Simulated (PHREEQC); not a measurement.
Hard or scaling water

Dissolve 0.0052 mol MgCl2 and 0.22 mol NaHCO3 per kg of water at 25 °C. Closed to the air; pH follows from the charge balance.

Equilibrium calculation in PHREEQC: ion-association model, wateq4f.dat.

### Question
Give the saturation index SI = log(IAP/K) of Halite (NaCl), Magnesite (MgCO3), Brucite (Mg(OH)2), before anything precipitates. Which could form?

### Answer
Halite -4.53; Magnesite +1.70; Brucite -4.14. Supersaturated: Magnesite. (pH 7.88.)
